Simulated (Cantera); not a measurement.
An adiabatic, constant-pressure homogeneous reactor starts with 12.8 % CH4, 18.3 % O2, 68.8 % N2, equivalence ratio 1.4, at 1348 K and 3750 Torr.

Model: GRI-Mech 3.0 (53 species, 325 reactions), integrated in Cantera.

Problem. Predict: time of steepest temperature rise; temperature at 0.200 s; equilibrium temperature; x(O2) at 0.200 s; x(HCO) at 0.200 s; x(NO) at 0.200 s; x(CH2O) at 0.200 s; x(H2O2) at 0.200 s.

Solution. time of steepest temperature rise: 2.00 ms
temperature at 0.200 s: 2738 K
equilibrium temperature: 2738 K
x(O2) at 0.200 s: 0.000568 (gas-phase equilibrium 0.000568)
x(HCO) at 0.200 s: 2.93e-7 (gas-phase equilibrium 2.93e-7)
x(NO) at 0.200 s: 0.00158 (gas-phase equilibrium 0.00158)
x(CH2O) at 0.200 s: 9.19e-9 (gas-phase equilibrium 9.19e-9)
x(H2O2) at 0.200 s: 1.05e-7 (gas-phase equilibrium 1.05e-7)
